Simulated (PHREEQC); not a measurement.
PHREEQC input (ion-association model, phreeqc.dat):

```
SOLUTION 1
  temp 25
  units mol/kgw
  pH 7 charge
  F 0.035484
  N(-3) 0.01748
  Si 0.00024
  B 1.1e-05
  S(6) 0.0066
  C(4) 1 CO2(g) -3.5
END
```

Output (species under 1e-12 mol/kgw left out):

```
Initial solution 1.

-----------------------------Solution composition------------------------------

	Elements           Molality       Moles

	B                 1.100e-05   1.100e-05
	C(4)              1.070e-05   1.070e-05  Equilibrium with CO2(g)
	F                 3.548e-02   3.548e-02
	N(-3)             1.748e-02   1.748e-02
	S(6)              6.600e-03   6.600e-03
	Si                2.400e-04   2.400e-04

----------------------------Description of solution----------------------------

                                       pH  =   2.554      Charge balance
                                       pe  =   4.000
    Specific Conductance (µS/cm,  25°C)  = 3185
                        Density (g/cm³)  =   0.99793
                               Volume (L)  =   1.00374
                        Activity of water  =   0.999
                 Ionic strength (mol/kgw)  =   2.540e-02
                       Mass of water (kg)  =   1.000e+00
                 Total alkalinity (eq/kg)  =  -3.120e-02
                       Total CO2 (mol/kg)  =   1.070e-05
                       Temperature (°C)  =  25.00
                  Electrical balance (eq)  =  -1.766e-12
 Percent error, 100*(Cat-|An|)/(Cat+|An|)  =  -0.00
                               Iterations  =  21
                                  Total H  = 1.111126e+02
                                  Total O  = 5.553264e+01

----------------------------Distribution of species----------------------------

                                               Log       Log       Log    mole V
   Species          Molality    Activity  Molality  Activity     Gamma  cm³/mol

   H+              3.174e-03   2.794e-03    -2.498    -2.554    -0.055      0.00
   OH-             4.238e-12   3.618e-12   -11.373   -11.441    -0.069     -3.96
   H2O             5.551e+01   9.990e-01     1.744    -0.000     0.000     18.07
B             1.100e-05
   BF4-            1.083e-05   9.302e-06    -4.965    -5.031    -0.066     (0)
   BF3OH-          1.557e-07   1.336e-07    -6.808    -6.874    -0.066     (0)
   BF2(OH)2-       8.309e-09   7.134e-09    -8.080    -8.147    -0.066     (0)
   H3BO3           1.593e-09   1.603e-09    -8.798    -8.795     0.003     39.23
   BF(OH)3-        4.539e-12   3.897e-12   -11.343   -11.409    -0.066     (0)
C(4)          1.070e-05
   CO2             1.070e-05   1.076e-05    -4.971    -4.968     0.003     34.43
   HCO3-           1.980e-09   1.711e-09    -8.703    -8.767    -0.063     24.86
   (CO2)2          2.113e-12   2.125e-12   -11.675   -11.673     0.003     68.87
F             3.548e-02
   HF              2.545e-02   2.560e-02    -1.594    -1.592     0.003     12.50
   F-              7.154e-03   6.108e-03    -2.145    -2.214    -0.069     -1.20
   HF2-            6.987e-04   5.999e-04    -3.156    -3.222    -0.066     22.18
   SiF6-2          2.400e-04   1.326e-04    -3.620    -3.877    -0.258     43.05
   BF4-            1.083e-05   9.302e-06    -4.965    -5.031    -0.066     (0)
   BF3OH-          1.557e-07   1.336e-07    -6.808    -6.874    -0.066     (0)
   BF2(OH)2-       8.309e-09   7.134e-09    -8.080    -8.147    -0.066     (0)
   BF(OH)3-        4.539e-12   3.897e-12   -11.343   -11.409    -0.066     (0)
N(-3)         1.748e-02
   NH4+            1.688e-02   1.430e-02    -1.773    -1.845    -0.072     18.07
   NH4SO4-         6.039e-04   5.185e-04    -3.219    -3.285    -0.066     37.79
   NH3             2.900e-09   2.917e-09    -8.538    -8.535     0.003     24.42
S(6)          6.600e-03
   SO4-2           5.106e-03   2.814e-03    -2.292    -2.551    -0.259     14.99
   HSO4-           8.905e-04   7.646e-04    -3.050    -3.117    -0.066     40.40
   NH4SO4-         6.039e-04   5.185e-04    -3.219    -3.285    -0.066     37.79
Si            2.400e-04
   SiF6-2          2.400e-04   1.326e-04    -3.620    -3.877    -0.258     43.05
   H4SiO4          2.740e-11   2.756e-11   -10.562   -10.560     0.003     52.08

------------------------------Saturation indices-------------------------------

  Phase               SI** log IAP   log K(298 K,   1 atm)

  Chalcedony       -7.01    -10.56   -3.55  SiO2
  CO2(g)           -3.50     -4.97   -1.47  CO2	 Pressure   0.0 atm, phi 1.000
  H2(g)           -13.16    -16.26   -3.10  H2
  H2O(g)           -1.50     -0.00    1.50  H2O
  NH3(g)          -10.33     -8.54    1.80  NH3
  O2(g)           -56.97    -59.87   -2.89  O2
  Quartz           -6.58    -10.56   -3.98  SiO2
  SiO2(a)          -7.85    -10.56   -2.71  SiO2

**For a gas, SI = log10(fugacity). Fugacity = pressure * phi / 1 atm.
  For ideal gases, phi = 1.
```

This is a speciation only: nothing precipitates in the calculation. Species that the database lacks are ignored. SiF6-2 is the database's only silicon fluoride. Real BF4- forms and hydrolyses slowly; the run takes it at equilibrium. Rows of some solids may be left out of the saturation table. The pe isn't typed and stays at its default of 4, so the indices of metals, sulfur and redox gases mean little. The printed conductance leaves out ions that have no diffusion coefficient in the database.
